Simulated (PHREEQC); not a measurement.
A made-up water analysis in mg/kgw, 13 °C, pH 7.18, pe 10.7:

```
constituent              mg/kgw
-----------------------  ------
Na                          117
K                          16.2
Ca                         62.4
Mg                         1.37
Cl                         44.4
S(6) as SO4                 145
Alkalinity as HCO3          260
Ba                         2.75
O(0) (dissolved oxygen)  0.0858
```

Valence states are taken as typed.

Model: ion-association model, phreeqc.dat, run in PHREEQC.

This is a speciation only: nothing precipitates in the calculation.

### Question
What specific conductance, charge-balance error does the model give?

### Answer
specific conductance 639 µS/cm; charge-balance error 1.4 %.

### Question
In which forms is C present?

### Answer
HCO3- 85 %, CO2 14 %, CaHCO3+ 0.8 % of the C.

The solution is supersaturated, for example in Barite, so a real one may precipitate; this is no full list. At this temperature some constants are extrapolated from 25 °C, and those without enthalpy data are left unchanged.
